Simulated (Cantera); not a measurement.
Charge: 1 mol TEOS, a varied amount of CO2, equilibrated at 4.00 mbar.

Method: chemical equilibrium by Gibbs-energy minimisation in Cantera with the NASA 1993 tables (ideal gas, pure condensed phases). Candidate condensed phases: C, C6H6, C7H8, C8H18, H2O, Si, SiC, SiO2; 123 gas species. The feed counts by its element totals alone. Mutual solubility and eutectic melting of coexisting phases are not modelled. The tables hold silica as quartz up to 1696 K and as liquid above; real silica turns to tridymite and cristobalite and melts near 1996 K. Equilibrium is a limit: real reactors are often held back by kinetics, nucleation or transport.

Stable condensed phases, one row left out:

```
T in °C \ n(CO2) in mol
         0.96  1.7  2.9    5  8.7   15   26
   1500     A    A    A    B    C    C    C
   1400     A    A    A    B    C    C    C
   1300     A    A    A    B    C    C    C
   1200     A    A    A    D    C    C    C
   1100     A    A    A    D    C    C    C
   1000     E    E    E    E    C    C    C
    900     E    E    E    E    C    C    C
    800     E    E    E    E    C    C    C
    700     E    E    E    E    C    C    C
    500     E    E    E    E    E    C    C
    400     E    E    E    E    E    E    E
    300     E    E    E    E    E    E    E
```

A: C + SiC; B: gas only; C: SiO2; D: SiC + SiO2; E: C + SiO2.

### Question
Give the row for 600 °C.

### Answer
0.96: C + SiO2; 1.7: C + SiO2; 2.9: C + SiO2; 5: C + SiO2; 8.7: SiO2; 15: SiO2; 26: SiO2.
